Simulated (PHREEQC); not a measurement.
Part of a PHREEQC output (ion-association model, phreeqc.dat) (species under 1e-09 mol/kgw left out):

```
Initial solution 1.

-----------------------------Solution composition------------------------------

	Elements           Molality       Moles

	Ca                5.700e-03   5.700e-03
	Cl                5.500e-03   5.500e-03
	K                 5.500e-03   5.500e-03
	S(6)              5.700e-03   5.700e-03

----------------------------Description of solution----------------------------

                                       pH  =   7.032      Charge balance
                                       pe  =   4.000
    Specific Conductance (µS/cm,  25°C)  = 1767
                        Density (g/cm³)  =   0.99808
                               Volume (L)  =   1.00311
                        Activity of water  =   1.000
                 Ionic strength (mol/kgw)  =   2.353e-02
                       Mass of water (kg)  =   1.000e+00
                 Total alkalinity (eq/kg)  =   3.807e-18
                       Temperature (°C)  =  25.00
                  Electrical balance (eq)  =  -3.342e-14
 Percent error, 100*(Cat-|An|)/(Cat+|An|)  =  -0.00
                               Iterations  =   4
                                  Total H  = 1.110124e+02
                                  Total O  = 5.552902e+01

----------------------------Distribution of species----------------------------

                                               Log       Log       Log    mole V
   Species          Molality    Activity  Molality  Activity     Gamma  cm³/mol

   OH-             1.269e-07   1.089e-07    -6.897    -6.963    -0.067     -3.97
   H+              1.052e-07   9.293e-08    -6.978    -7.032    -0.054      0.00
   H2O             5.551e+01   9.996e-01     1.744    -0.000     0.000     18.07
Ca            5.700e-03
   Ca+2            4.555e-03   2.585e-03    -2.341    -2.588    -0.246    -17.78
   CaSO4           1.145e-03   1.151e-03    -2.941    -2.939     0.002      7.50
   CaOH+           5.350e-09   4.614e-09    -8.272    -8.336    -0.064     (0)
Cl            5.500e-03
   Cl-             5.500e-03   4.727e-03    -2.260    -2.325    -0.066     18.19
K             5.500e-03
   K+              5.406e-03   4.642e-03    -2.267    -2.333    -0.066      9.11
   KSO4-           9.408e-05   8.166e-05    -4.027    -4.088    -0.062     34.22
S(6)          5.700e-03
   SO4-2           4.461e-03   2.503e-03    -2.351    -2.601    -0.251     14.97
   CaSO4           1.145e-03   1.151e-03    -2.941    -2.939     0.002      7.50
   KSO4-           9.408e-05   8.166e-05    -4.027    -4.088    -0.062     34.22
   HSO4-           2.623e-08   2.262e-08    -7.581    -7.646    -0.064     40.39

------------------------------Saturation indices-------------------------------

  Phase               SI** log IAP   log K(298 K,   1 atm)

  Gypsum           -0.61     -5.19   -4.58  CaSO4:2H2O
  H2(g)           -22.11    -25.21   -3.10  H2
  H2O(g)           -1.50     -0.00    1.50  H2O
  O2(g)           -39.06    -41.95   -2.89  O2
  Sylvite          -5.56     -4.66    0.90  KCl

**For a gas, SI = log10(fugacity). Fugacity = pressure * phi / 1 atm.
  For ideal gases, phi = 1.
```

**Question.** What share of the Ca does its main species hold, and what mean charge does dissolved Ca carry?

**Answer.** Ca+2 holds 80 % of the Ca; over all its species the charge per Ca is 1.60.

This is a speciation only: nothing precipitates in the calculation. Rows of some solids may be left out of the saturation table. The pe isn't typed and stays at its default of 4, so the indices of metals, sulfur and redox gases mean little.
